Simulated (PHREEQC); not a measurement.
PHREEQC input (ion-association model, wateq4f.dat):

```
SOLUTION 1
  temp 25
  units mol/kgw
  pH 7 charge
  Cl 0.01065
  Cu(2) 0.0051
  S(6) 0.25
  Fe(3) 0.00015
END
```

Output (species under 1e-08 mol/kgw left out):

```
Initial solution 1.

-----------------------------Solution composition------------------------------

	Elements           Molality       Moles

	Cl                1.065e-02   1.065e-02
	Cu(2)             5.100e-03   5.100e-03
	Fe(3)             1.500e-04   1.500e-04
	S(6)              2.500e-01   2.500e-01

----------------------------Description of solution----------------------------

                                       pH  =   0.660      Charge balance
                                       pe  =   4.000
                        Activity of water  =   0.991
                 Ionic strength (mol/kgw)  =   3.214e-01
                       Mass of water (kg)  =   1.000e+00
                 Total alkalinity (eq/kg)  =  -5.003e-01
                       Temperature (°C)  =  25.00
                  Electrical balance (eq)  =   2.498e-16
 Percent error, 100*(Cat-|An|)/(Cat+|An|)  =   0.00
                               Iterations  =  14
                                  Total H  = 1.115124e+02
                                  Total O  = 5.650622e+01

----------------------------Distribution of species----------------------------

                                               Log       Log       Log    mole V
   Species          Molality    Activity  Molality  Activity     Gamma  cm³/mol

   H+              2.808e-01   2.189e-01    -0.552    -0.660    -0.108      0.00
   H2O             5.551e+01   9.907e-01     1.744    -0.004     0.000     18.07
Cl            1.065e-02
   Cl-             1.062e-02   7.176e-03    -1.974    -2.144    -0.170     (0)
   CuCl+           2.942e-05   2.008e-05    -4.531    -4.697    -0.166     (0)
   FeCl+2          4.327e-07   1.090e-07    -6.364    -6.963    -0.599     (0)
   CuCl2           7.188e-08   7.740e-08    -7.143    -7.111     0.032     (0)
Cu(2)         5.100e-03
   Cu+2            3.658e-03   1.040e-03    -2.437    -2.983    -0.546     (0)
   CuSO4           1.413e-03   1.521e-03    -2.850    -2.818     0.032     (0)
   CuCl+           2.942e-05   2.008e-05    -4.531    -4.697    -0.166     (0)
   CuCl2           7.188e-08   7.740e-08    -7.143    -7.111     0.032     (0)
Fe(3)         1.500e-04
   FeHSO4+2        8.057e-05   2.316e-05    -4.094    -4.635    -0.541     (0)
   FeSO4+          5.576e-05   3.950e-05    -4.254    -4.403    -0.150     (0)
   Fe(SO4)2-       8.457e-06   6.193e-06    -5.073    -5.208    -0.135     (0)
   Fe+3            4.719e-06   5.028e-07    -5.326    -6.299    -0.972     (0)
   FeCl+2          4.327e-07   1.090e-07    -6.364    -6.963    -0.599     (0)
   FeOH+2          5.833e-08   1.469e-08    -7.234    -7.833    -0.599     (0)
S(6)          2.500e-01
   HSO4-           2.191e-01   1.525e-01    -0.659    -0.817    -0.157     (0)
   SO4-2           2.931e-02   7.166e-03    -1.533    -2.145    -0.612     (0)
   CuSO4           1.413e-03   1.521e-03    -2.850    -2.818     0.032     (0)
   FeHSO4+2        8.057e-05   2.316e-05    -4.094    -4.635    -0.541     (0)
   FeSO4+          5.576e-05   3.950e-05    -4.254    -4.403    -0.150     (0)
   Fe(SO4)2-       8.457e-06   6.193e-06    -5.073    -5.208    -0.135     (0)

------------------------------Saturation indices-------------------------------

  Phase               SI** log IAP   log K(298 K,   1 atm)

  Antlerite       -16.76     -8.47    8.29  Cu3(OH)4SO4
  Atacamite       -13.48     -6.14    7.34  Cu2(OH)3Cl
  Brochantite     -25.48    -10.14   15.34  Cu4(OH)6SO4
  Chalcanthite     -2.51     -5.15   -2.64  CuSO4:5H2O
  Cu(OH)2         -10.31     -1.67    8.64  Cu(OH)2
  CuOCuSO4        -18.33     -6.80   11.53  CuO:CuSO4
  CuSO4            -8.14     -5.13    3.01  CuSO4
  Fe(OH)2.7Cl.3    -2.13     -5.17   -3.04  Fe(OH)2.7Cl0.3
  Fe(OH)3(a)       -9.22     -4.33    4.89  Fe(OH)3
  Goethite         -3.33     -4.33   -1.00  FeOOH
  H2(g)            -9.32    -12.47   -3.15  H2
  H2O(g)           -1.51     -0.00    1.51  H2O
  Hematite         -4.64     -8.65   -4.01  Fe2O3
  JarositeH       -14.53    -19.92   -5.39  (H3O)Fe3(SO4)2(OH)6
  Langite         -26.94    -10.15   16.79  Cu4(OH)6SO4:H2O
  Maghemite       -15.04     -8.65    6.39  Fe2O3
  Melanothallite  -11.00     -7.27    3.73  CuCl2
  O2(g)           -64.56    -67.45   -2.89  O2
  Tenorite         -9.29     -1.67    7.62  CuO

**For a gas, SI = log10(fugacity). Fugacity = pressure * phi / 1 atm.
  For ideal gases, phi = 1.
```

No solid was allowed to form. Rows of some solids may be left out of the saturation table. The pe isn't typed and stays at its default of 4, so the indices of metals, sulfur and redox gases mean little.
